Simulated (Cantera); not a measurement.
Charge: 1 mol SiO₂, 0.89 mol C, 0.29 mol N₂, held at 1998.15 K and 0.630 bar.

Method: chemical equilibrium by Gibbs-energy minimisation in Cantera with the NASA 1993 tables (ideal gas, pure condensed phases). Candidate condensed phases: C, Si, SiC, SiO₂, Si₂N₂O, Si₃N₄; 34 gas species. Mutual solubility and eutectic melting of coexisting phases are not modelled. The tables hold silica as quartz up to 1696 K and as liquid above; real silica turns to tridymite and cristobalite and melts near 1996 K. Rates play no part.

Base state: CO 0.730, SiO 0.206, N₂ 0.0633, CO₂ 8.58e-5, Si 1.13e-5 (mole fractions); condensed: SiO₂(l) + Si₂N₂O(s).

Problem. What changes in the equilibrium state with this change: 0.068 mol CH₄ added?

Solution. 
```csv
species,before,after
CO,0.730,0.637
SiO,0.206,0.219
H₂,0,0.0901
N₂,0.0633,0.0533
H,0,0.000607
HCN,0,9.46e-5
H₂O,0,4.58e-5
CO₂,8.58e-5,7.07e-5
Si,1.13e-5,1.27e-5
"SiO₂(l), mol",0.323,0.252
"Si₂N₂O(s), mol",0.213,0.210
```
Further candidate phases: C₆H₆, C₇H₈, C₈H₁₈, H₂O.
